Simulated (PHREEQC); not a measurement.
PHREEQC input (Pitzer model, pitzer.dat):

```
SOLUTION 1
  temp 27
  units mol/kgw
  pH 7 charge
  K 5.6
  Cl 0.34
  Li 0.34
END
```

Output (species under 1e-12 mol/kgw left out):

```
Initial solution 1.

-----------------------------Solution composition------------------------------

	Elements           Molality       Moles

	Cl                3.400e-01   3.400e-01
	K                 5.600e+00   5.600e+00
	Li                3.400e-01   3.400e-01

----------------------------Description of solution----------------------------

                                       pH  =  15.374      Charge balance
                                       pe  =   4.000
    Specific Conductance (µS/cm,  27°C)  = 534645
                        Density (g/cm³)  =   1.20262
                               Volume (L)  =   1.10476
                        Activity of water  =   0.713
                 Ionic strength (mol/kgw)  =   5.940e+00
                       Mass of water (kg)  =   1.000e+00
                 Total alkalinity (eq/kg)  =   5.600e+00
                       Temperature (°C)  =  27.00
                  Electrical balance (eq)  =  -1.300e-09
 Percent error, 100*(Cat-|An|)/(Cat+|An|)  =  -0.00
                               Iterations  =  15
                         Gamma iterations  =   5
                      Osmotic coefficient  =   1.57910
                         Density of water  =   0.99651
                                  Total H  = 1.166124e+02
                                  Total O  = 6.110622e+01

----------------------------Distribution of species----------------------------

                                                    MacInnes  MacInnes
                                MacInnes       Log       Log       Log    mole V
   Species          Molality    Activity  Molality  Activity     Gamma  cm³/mol

   OH-             5.600e+00   1.988e+01     0.748     1.298     0.550      4.75
   H2O             5.551e+01   7.132e-01     1.744    -0.147     0.000     18.08
Cl            3.400e-01
   Cl-             3.400e-01   2.088e-01    -0.469    -0.680    -0.212     20.13
K             5.600e+00
   K+              5.600e+00   6.065e+00     0.748     0.783     0.035     12.10
Li            3.400e-01
   Li+             3.400e-01   8.289e-02    -0.469    -1.082    -0.613      0.15

------------------------------Saturation indices-------------------------------

  Phase               SI** log IAP   log K(300 K,   1 atm)

  H2O(g)           -1.60     -0.15    1.45  H2O
  Sylvite          -0.82      0.10    0.92  KCl

**For a gas, SI = log10(fugacity). Fugacity = pressure * phi / 1 atm.
  For ideal gases, phi = 1.
```

Precipitation was switched off in this run. In brines, pH and single-ion activities rest on the MacInnes convention. Rows of some solids may be left out of the saturation table. The pe isn't typed and stays at its default of 4, so the indices of metals, sulfur and redox gases mean little.
